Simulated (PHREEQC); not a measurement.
0.22 g of hydrous ferric oxide (600 m²/g; 0.2 weak and 0.005 strong sites per Fe, Dzombak-Morel constants, diffuse double layer) in 1 kg of water with 0.01 mol/kgw of an inert sodium salt and 0.34 mmol/kgw MgCl2, at 25 °C; the pH is set by adding NaOH or the inert anion's acid. O2 is buffered at 0.21 atm. No CO2 enters from the air. Precipitation was switched off in this run.

The series has 13 steps of pH, from 3 to 11.

Model: ion-association model, wateq4f.dat, run in PHREEQC.

Task: Near which pH is half of the Mg sorbed, and on which side is more sorbed?

Result: Near pH 8.8, with more sorbed at higher pH.

Task: At which pH does the surface charge pass through zero?

Result: Near pH 10.8.

Along this series the solution becomes supersaturated in solids that the run did not let form, among them Brucite. Complexes and solids missing from the database can't appear. The oxide is taken as insoluble; below pH 4 it would dissolve.
